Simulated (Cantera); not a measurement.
## Reactions in the system H-K-O

Standard-state values (1 bar) from the NASA 1993 polynomials, evaluated with Cantera. Values are per mole of reaction as written; species without (g) are pure solids or liquids, kept so even where they would boil at 1 bar.

3 K + 3 H(g) + O3(g) = 3 KOH(g)

```tsv
T (K)	ΔH° (kJ)	ΔS° (J/K)	ΔG° (kJ)	log10 K	condensed phases
300	-1493.8	-68.3	-1473.3	256.51	K(s)
450	-1508.0	-108.7	-1459.1	169.37	K(l)
525	-1511.5	-115.9	-1450.7	144.33	K(l)
600	-1514.9	-122.0	-1441.8	125.51	K(l)
675	-1518.3	-127.3	-1432.4	110.84	K(l)
750	-1521.7	-132.0	-1422.7	99.08	K(l)
825	-1525.0	-136.2	-1412.6	89.44	K(l)
900	-1528.4	-140.1	-1402.3	81.38	K(l)
975	-1531.8	-143.8	-1391.6	74.55	K(l)
1050	-1535.3	-147.2	-1380.7	68.68	K(l)
```
